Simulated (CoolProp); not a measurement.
A single-stage vapour-compression cycle with the fluid: evaporating at 245.15 K (dew point), condensing at 298.15 K (bubble point), superheat 8 K, subcooling 8 K, compressor efficiency 0.85, no pressure losses. The same conditions are run with several fluids, on thermodynamics alone (safety and materials aside).

Computed with CoolProp (reference Helmholtz-energy equation of state of each fluid (R1123: Akasaka 2020; R1234yf: Lemmon 2022; C3F8 (R218): Lemmon 2006; n-perfluorobutane: Gao 2022; trans-2-butene: Lemmon 2005; R22: Kamei 1995)).

| fluid | cooling COP | pressure ratio | discharge temperature (K) | refrigerating effect (kJ/kg) | volumetric capacity (kJ/m³) |
|---|---|---|---|---|---|
| R1123 | 3.03 | 4.91 | 327.3 | 140 | 2600 |
| R1234yf | 3.22 | 6.32 | 309.9 | 129 | 786 |
| C3F8 (R218) | 2.82 | 5.85 | 298.2 | 60.2 | 848 |
| n-perfluorobutane | 2.89 | 8.60 | 298.2 | 62.6 | 224 |
| trans-2-butene | 3.44 | 8.09 | 323.0 | 343 | 269 |
| R22 | 3.28 | 5.86 | 347.3 | 178 | 1370 |

The compression ends wet for: C3F8 (R218); n-perfluorobutane.
